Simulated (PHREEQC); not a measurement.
Predominance of Mn at 25 °C: total Mn 9e-05 mol/kgw, S(6) 0.0052, in an inert sodium salt; pH is set by adding NaOH or an inert acid, and the ionic strength runs from 0.12 to 0.26 mol/kgw over the map. No CO2 enters from the air. The second axis is pe, inside the stability field of water, with full redox equilibrium. The run lets Pyrochroite, MnS(Green), Pyrolusite, Manganite, Hausmannite, Bixbyite precipitate or redissolve, and no other solid.  Each point names the form that holds most of the Mn.

The numbers come from PHREEQC with the ion-association model, wateq4f.dat.

Task: At pe = 10, how does the predominant form change with pH (grid from 1 to 10, step 1)?

Result: Mn+2 at pH 1 to 6; Pyrolusite (solid) at pH 7 to 10.

Task: At pe = -8, how does the predominant form change with pH (grid from 9 to 13, step 1)?

Result: Mn+2 at pH 9; Pyrochroite (solid) at pH 10 to 13.

Phases and species missing from the database can't appear, and slow reactions may keep a real system off this map.
